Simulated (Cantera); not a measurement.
A closed system holds: 1 mol CHF3, 0.66 mol HCl, equilibrated at 1675 K and 1.65 Torr.

Cantera equilibrium calculation (NASA polynomials, part measured and part estimated; ideal gas, pure solids and liquids). Gases not in the tables: C2F6 and larger saturated fluorocarbons. The numbers say what is thermodynamically allowed, not how fast it happens.

```
species             before     after
----------------  --------  --------
CF4                  0.127     0.576
HF                   0.621     0.207
Cl                   0.232     0.200
HCl                0.00956   0.00188
CF3               0.000205  0.000639
CClF3             0.000405   0.00108
CF2                0.00335   0.00714
F                  0.00165   0.00240
Cl2                0.00420   0.00311
C(graphite), mol     0.655      2.15
```
Gas species are given as mole fractions.

Question: Name the change that produced these shifts.
A. HCl from 0.66 to 0.24 mol
B. temperature from 1675 K to 2123.15 K
C. CHF3 replaced by c-C4F8
D. HCl from 0.66 to 0.049 mol

Answer: C, CHF3 replaced by c-C4F8. The feed counts by its element totals alone
